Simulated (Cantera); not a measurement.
Standard-state values (1 bar) from the NASA 1993 polynomials, evaluated with Cantera. Values are per mole of reaction as written; species without (g) are pure solids or liquids, kept so even where they would boil at 1 bar.

Problem. Between 523 and 973 K, where is each reaction favourable under standard conditions?
- 2 CrO3(g) + 3 CrN → 5 Cr + 3 NO2(g)

Solution. 
- 2 CrO3(g) + 3 CrN → 5 Cr + 3 NO2(g): ΔG° is 941 kJ at 523 K and 863 kJ at 973 K; it stays positive (K < 1). ΔH° is 1029 kJ and ΔS° 171 J/K at 973 K.
